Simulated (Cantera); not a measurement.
Feed: 1 mol CHF3, 0.023 mol F2, 5.8 mol H2, held at 0.975 Torr.

These are equilibrium values from Cantera (NASA tables, ideal gas, pure condensed phases), not measurements of a reactor. Candidate condensed phases: C, C6H6, C7H8, C8H18; 110 gas species. Ions and electrons are included (thermal ionisation). The numbers say what is thermodynamically allowed, not how fast it happens. All values below are at 3000 K.

Base state: H 0.706, HF 0.197, F 0.0331, H2 0.0260, C3 0.0158, C 0.0157, C2 0.00397, CF 0.00154 (mole fractions); condensed: gas only.

Q: What changes in the equilibrium state with this change: H2 from 5.8 to 1.6 mol?

A: 
| species | before | after |
|---|---|---|
| HF | 0.197 | 0.416 |
| H | 0.706 | 0.351 |
| F | 0.0331 | 0.141 |
| H2 | 0.0260 | 0.00641 |
| C3 | 0.0158 | 0.0447 |
| C | 0.0157 | 0.0223 |
| CF2 | 3.47e-6 | 8.91e-5 |
| CF | 0.00154 | 0.00930 |
| C5 | 4.70e-5 | 0.000266 |
